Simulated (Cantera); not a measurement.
What does this Cantera script print?

```python
import numpy as np
import cantera as ct

gas_names = """
    C CF CF2 CF3 CF4 CH CHF3 CH2 CH2F2 CH3 CH3F CH4 C2 C2F2 C2F4 C2H C2HF C2H2,acetylene C2H2,vinylidene
    C2H3,vinyl C2H4 C2H5 C2H6 C3 C3H3,propargyl C3H4,allene C3H4,propyne C3H4,cyclo- C3H5,allyl
    C3H6,propylene C3H6,cyclo- C3H7,n-propyl C3H7,i-propyl C3H8 C4 C4H2 C4H4,1,3-cyclo- C4H6,butadiene
    C4H6,2-butyne C4H6,cyclo- C4H8,1-butene C4H8,cis2-buten C4H8,tr2-butene C4H8,isobutene C4H8,cyclo-
    C4H9,n-butyl C4H9,i-butyl C4H9,s-butyl C4H9,t-butyl C4H10,isobutane C4H10,n-butane C5 C5H6,1,3cyclo-
    C5H8,cyclo- C5H10,1-pentene C5H10,cyclo- C5H11,pentyl C5H11,t-pentyl C5H12,n-pentane C5H12,i-pentane
    CH3C(CH3)2CH3 C6H2 C6H5,phenyl C6H6 C6H10,cyclo- C6H12,1-hexene C6H12,cyclo- C6H13,n-hexyl
    C7H7,benzyl C7H8 C7H14,1-heptene C7H15,n-heptyl C7H16,n-heptane C8H8,styrene C8H10,ethylbenz
    C8H16,1-octene C8H17,n-octyl C8H18,isooctane C8H18,n-octane C9H19,n-nonyl C10H8,naphthale
    C10H21,n-decyl C12H9,o-bipheny C12H10,bipheny F F2 H HF H2 H2F2 H3F3 H4F4 H5F5 H6F6 H7F7 Si SiC SiC2
    SiC4H12 SiF SiF2 SiF3 SiF4 SiH SiHF3 SiH2 SiH2F2 SiH3 SiH3F SiH4 Si2 Si2C Si3
""".split()
cond_names = """
    C(gr) C6H6(L) C7H8(L) C8H18(L),n-octa Si(cr) Si(L) SiC(b)
""".split()


def load(file, names, dense=False):
    # The tables refer to 1 bar. Condensed volumes are neglected.
    table = {s.name: s for s in ct.Species.list_from_file(file)}
    out = []
    for n in names:
        d = dict(table[n].input_data)
        d["thermo"] = dict(d["thermo"], **{"reference-pressure": 1e5})
        if dense:
            d["equation-of-state"] = {"model": "constant-volume", "density": "1e6 g/cm^3"}
        out.append(ct.Species.from_dict(d))
    return out


gas = ct.Solution(thermo="ideal-gas", species=load("nasa_gas.yaml", gas_names))
cond = {s.name: ct.Solution(thermo="fixed-stoichiometry", species=[s], name=s.name)
        for s in load("nasa_condensed.yaml", cond_names, dense=True)}
atoms = {
    'SiF4': {'Si': 1, 'F': 4},
    'C2H2': {'C': 2, 'H': 2},
    'H2': {'H': 2},
}
top_T = {'C(gr)': 4500, 'SiC(b)': 3050}  # K; cautious upper limits of use, not melting points


def equilibrate(T, P, feed):
    n = {}
    for name, mol in feed.items():
        for a, k in atoms[name].items():
            n[a] = n.get(a, 0.0) + k * mol
    gas.TPX = T, P, n
    mass = sum(n.values()) * gas.mean_molecular_weight
    gas.equilibrate("TP")
    valid = [c for c in cond.values() if c.min_temp <= T <= top_T.get(c.name, c.max_temp)]
    mix = ct.Mixture([(gas, mass / gas.mean_molecular_weight)] + [(c, 0.0) for c in valid])
    mix.T, mix.P = T, P
    mix.equilibrate("TP", solver="vcs", rtol=1e-11, max_steps=5000)
    return mix


results = []
T = 2098.15  # K
P = 320  # Pa
for m in [0.08, 0.1, 0.13, 0.16, 0.2, 0.25, 0.31, 0.4, 0.5, 0.62, 0.78, 0.98]:
    feed = {'SiF4': 1, 'C2H2': m, 'H2': 450}  # mol
    mix = equilibrate(T, P, feed)
    results.append((T, P, feed, dict(zip(mix.species_names, mix.species_moles))))

top = {s: max(r[3][s] / sum(r[3][g] for g in gas_names) for r in results) for s in gas_names}
cols = sorted((s for s in top if top[s] > 1e-05), key=lambda s: -top[s])[:5]
seen = [c for c in cond_names if any(r[3].get(c, 0) > 1e-12 for r in results)]
print("log10 of partial pressures in bar; condensed amounts in mol")
print(f"{'n(C2H2)':>10s}" + "".join(f"{s[:9]:>10s}" for s in cols + seen))
for T, P, feed, n in results:
    ng = sum(n[g] for g in gas_names)
    print(f"{feed['C2H2']:10.4g}" + "".join(f"{np.log10(max(n[s] / ng * P / 1e5, 1e-99)):10.3f}" for s in cols)
          + "".join(f"{n.get(c, 0):10.4g}" for c in seen))
```

It prints:

```
log10 of partial pressures in bar; condensed amounts in mol
   n(C2H2)        H2         H        HF        Si C2H2,acet     C(gr)
      0.08    -2.523    -3.773    -4.585    -5.254    -6.313         0
       0.1    -2.523    -3.773    -4.585    -5.255    -6.214         0
      0.13    -2.523    -3.773    -4.585    -5.257    -6.098         0
      0.16    -2.523    -3.773    -4.585    -5.259    -6.006         0
       0.2    -2.523    -3.773    -4.585    -5.261    -5.908         0
      0.25    -2.523    -3.773    -4.585    -5.264    -5.809         0
      0.31    -2.523    -3.773    -4.585    -5.267    -5.715         0
       0.4    -2.523    -3.773    -4.585    -5.271    -5.603         0
       0.5    -2.524    -3.773    -4.585    -5.275    -5.505         0
      0.62    -2.524    -3.773    -4.585    -5.281    -5.410         0
      0.78    -2.524    -3.773    -4.585    -5.283    -5.369    0.1969
      0.98    -2.524    -3.773    -4.585    -5.283    -5.369    0.5963
```

Equilibrium computed with Cantera from the NASA thermochemical tables; the gas is ideal and each condensed phase is pure. The tables' values for SiF2, SiF are old estimates; treat these amounts as uncertain.
